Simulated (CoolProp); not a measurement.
A single-stage vapour-compression cycle with the fluid: evaporating at 315.15 K (dew point), condensing at 352.15 K (bubble point), superheat 10 K, subcooling 8 K, compressor efficiency 0.75, no pressure losses. The same conditions are run with several fluids, on thermodynamics alone (safety and materials aside).

The numbers come from the reference Helmholtz-energy equation of state of each fluid (R1234ze(E): Thol 2016; R142b: Lemmon 2006; R134a: Tillner-Roth 1994; propylene: Lemmon 2013; cyclohexane: Zhou 2014; vinyl chloride: Thol 2022) in CoolProp.

Problem. Rank R1234ze(E), R142b, R134a, propylene, cyclohexane, vinyl chloride by cooling COP, highest first.

Solution. cyclohexane (6.00), vinyl chloride (5.69), R142b (5.59), R1234ze(E) (5.22), R134a (5.09), propylene (4.72)

```csv
fluid,pressure ratio,discharge temperature (K),refrigerating effect (kJ/kg),volumetric capacity (kJ/m³)
R1234ze(E),2.43,364.5,120,4850
R142b,2.45,367.4,159,3680
R134a,2.40,369.5,126,6240
propylene,2.12,373.4,232,8030
cyclohexane,3.61,364.1,337,284
vinyl chloride,2.39,384.4,269,4380
```
